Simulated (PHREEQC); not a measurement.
A solution holds 0.053 mol/kgw NiSO4, 0.0075 mol/kgw H3AsO4, 0.079 mol/kgw NaH2PO4 and 6e-05 mol/kgw NaCl, at 75 °C. Closed to the air; pH follows from the charge balance.

Computed with PHREEQC (ion-association model, wateq4f.dat).

Problem. Give the saturation index SI = log(IAP/K) of Morenosite (NiSO4:7H2O), Mirabilite (Na2SO4:10H2O), before anything precipitates. Which could form?

Solution. Morenosite -2.12; Mirabilite -5.56. All of them are undersaturated. (pH 3.40.)

H3PO4, which wateq4f.dat lacks, is added to it with the constant of phreeqc.dat. Away from 25 °C the constants follow the database's enthalpies or fits; those with neither stay at their 25 °C values. The database has no phosphate complexes of Ni. The database has no arsenate complexes of Ni.
